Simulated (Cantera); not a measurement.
A perfectly stirred reactor is fed with C2H4 : O2 : N2 = 1 : 5.56 : 20.9 (molar parts), equivalence ratio 0.54, at 1.50 bar; it is adiabatic with a 425 K inlet, and is followed from long to short residence time, starting on the burning branch (τ in s: 0.021, 0.0074, 0.0027, 0.00096, 0.00034, 0.00012, 4.5e-05, 1.6e-05, 5.8e-06).

Detailed kinetics in Cantera: GRI-Mech 3.0 (53 species, 325 reactions). GRI-Mech 3.0 was tuned for natural gas; its chemistry of ethylene as a main component is partial and can be far from experiment.

Predict: blow-out, bracketed by the residence times tried; x(C2H4) at τ = 21.0 ms; x(O2) at τ = 21.0 ms; x(O) at τ = 21.0 ms; x(CH2CO) at τ = 21.0 ms; x(H2) at τ = 21.0 ms; x(C2H4) at τ = 0.340 ms; x(O2) at τ = 0.340 ms; x(O) at τ = 0.340 ms; x(CH2CO) at τ = 0.340 ms; x(H2) at τ = 0.340 ms.


```
Item                                                                           Result
------------------------------------------------  -----------------------------------
blow-out, bracketed by the residence times tried  burning at 0.120 ms, out at 45.0 µs
x(C2H4) at τ = 21.0 ms                                                        1.16e-5
x(O2) at τ = 21.0 ms                                                           0.0932
x(O) at τ = 21.0 ms                                                          0.000389
x(CH2CO) at τ = 21.0 ms                                                       7.64e-6
x(H2) at τ = 21.0 ms                                                         0.000144
x(C2H4) at τ = 0.340 ms                                                      0.000154
x(O2) at τ = 0.340 ms                                                          0.0981
x(O) at τ = 0.340 ms                                                          0.00310
x(CH2CO) at τ = 0.340 ms                                                      8.91e-5
x(H2) at τ = 0.340 ms                                                         0.00140
```
